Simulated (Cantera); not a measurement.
What does this Cantera script print?

```python
import numpy as np
import cantera as ct

gas_names = [...]  # 47 gases of nasa_gas.yaml made of Cl, H, N, O, Si
cond_names = """
    H2O(s) H2O(L) NH4CL(a) NH4CL(b) Si(cr) Si(L) SiO2(Lqz) SiO2(hqz) SiO2(L) Si2N2O(s) Si3N4(a)
""".split()


# ... load() reads the species with a 1 bar reference pressure and builds the phases ...
atoms = {
    'SiH2Cl2': {'Si': 1, 'H': 2, 'CL': 2},
    'N2O': {'N': 2, 'O': 1},
}
top_T = {'Si2N2O(s)': 2100, 'Si3N4(a)': 2400}  # K; cautious upper limits of use, not melting points


# ... equilibrate(T, P, feed) seeds the gas with the atoms and calls Mixture.equilibrate('TP', solver="vcs", rtol=1e-11, max_steps=5000) ...
results = []
P = 133.322  # Pa
for T in [1100, 1150, 1200, 1250, 1300, 1350, 1400, 1450, 1500, 1550, 1600, 1650, 1700]:
    for m in [0.42, 0.82, 1.6, 3.1, 6, 12, 23]:
        feed = {'SiH2Cl2': 1, 'N2O': m}  # mol
        mix = equilibrate(T, P, feed)
        results.append((T, P, feed, dict(zip(mix.species_names, mix.species_moles))))

for T, P, feed, n in results:
    print(f"{T:7g} {feed['N2O']:10.4g}  " + (" + ".join(c for c in cond_names if n.get(c, 0) > 1e-12) or "gas only"))
```

Output:

```
   1100       0.42  SiO2(hqz) + Si2N2O(s)
   1100       0.82  SiO2(hqz) + Si2N2O(s)
   1100        1.6  SiO2(hqz) + Si2N2O(s)
   1100        3.1  SiO2(hqz)
   1100          6  SiO2(hqz)
   1100         12  SiO2(hqz)
   1100         23  SiO2(hqz)
   1150       0.42  SiO2(hqz) + Si2N2O(s)
   1150       0.82  SiO2(hqz) + Si2N2O(s)
   1150        1.6  SiO2(hqz) + Si2N2O(s)
   1150        3.1  SiO2(hqz)
   1150          6  SiO2(hqz)
   1150         12  SiO2(hqz)
   1150         23  SiO2(hqz)
   1200       0.42  SiO2(hqz) + Si2N2O(s)
   1200       0.82  SiO2(hqz) + Si2N2O(s)
   1200        1.6  SiO2(hqz) + Si2N2O(s)
   1200        3.1  SiO2(hqz)
   1200          6  SiO2(hqz)
   1200         12  SiO2(hqz)
   1200         23  SiO2(hqz)
   1250       0.42  SiO2(hqz) + Si2N2O(s)
   1250       0.82  SiO2(hqz) + Si2N2O(s)
   1250        1.6  SiO2(hqz) + Si2N2O(s)
   1250        3.1  SiO2(hqz)
   1250          6  SiO2(hqz)
   1250         12  SiO2(hqz)
   1250         23  SiO2(hqz)
   1300       0.42  SiO2(hqz) + Si2N2O(s)
   1300       0.82  SiO2(hqz) + Si2N2O(s)
   1300        1.6  SiO2(hqz) + Si2N2O(s)
   1300        3.1  SiO2(hqz)
   1300          6  SiO2(hqz)
   1300         12  SiO2(hqz)
   1300         23  SiO2(hqz)
   1350       0.42  SiO2(hqz) + Si2N2O(s)
   1350       0.82  SiO2(hqz) + Si2N2O(s)
   1350        1.6  SiO2(hqz) + Si2N2O(s)
   1350        3.1  SiO2(hqz)
   1350          6  SiO2(hqz)
   1350         12  SiO2(hqz)
   1350         23  SiO2(hqz)
   1400       0.42  SiO2(hqz) + Si2N2O(s)
   1400       0.82  SiO2(hqz) + Si2N2O(s)
   1400        1.6  SiO2(hqz) + Si2N2O(s)
   1400        3.1  SiO2(hqz)
   1400          6  SiO2(hqz)
   1400         12  SiO2(hqz)
   1400         23  SiO2(hqz)
   1450       0.42  SiO2(hqz) + Si2N2O(s)
   1450       0.82  SiO2(hqz) + Si2N2O(s)
   1450        1.6  SiO2(hqz) + Si2N2O(s)
   1450        3.1  SiO2(hqz)
   1450          6  SiO2(hqz)
   1450         12  SiO2(hqz)
   1450         23  SiO2(hqz)
   1500       0.42  SiO2(hqz) + Si2N2O(s)
   1500       0.82  SiO2(hqz) + Si2N2O(s)
   1500        1.6  SiO2(hqz) + Si2N2O(s)
   1500        3.1  SiO2(hqz)
   1500          6  SiO2(hqz)
   1500         12  SiO2(hqz)
   1500         23  SiO2(hqz)
   1550       0.42  Si2N2O(s)
   1550       0.82  SiO2(hqz) + Si2N2O(s)
   1550        1.6  SiO2(hqz)
   1550        3.1  SiO2(hqz)
   1550          6  SiO2(hqz)
   1550         12  SiO2(hqz)
   1550         23  SiO2(hqz)
   1600       0.42  Si2N2O(s)
   1600       0.82  SiO2(hqz)
   1600        1.6  SiO2(hqz)
   1600        3.1  SiO2(hqz)
   1600          6  SiO2(hqz)
   1600         12  SiO2(hqz)
   1600         23  SiO2(hqz)
   1650       0.42  gas only
   1650       0.82  gas only
   1650        1.6  SiO2(hqz)
   1650        3.1  SiO2(hqz)
   1650          6  SiO2(hqz)
   1650         12  SiO2(hqz)
   1650         23  SiO2(hqz)
   1700       0.42  gas only
   1700       0.82  gas only
   1700        1.6  SiO2(L)
   1700        3.1  SiO2(L)
   1700          6  SiO2(L)
   1700         12  SiO2(L)
   1700         23  SiO2(L)
```

Equilibrium computed with Cantera from the NASA thermochemical tables; the gas is ideal and each condensed phase is pure. Mutual solubility and eutectic melting of coexisting phases are not modelled. The tables' values for SiCl3 are old estimates. The tables hold silica as quartz up to 1696 K and as liquid above; real silica turns to tridymite and cristobalite and melts near 1996 K.
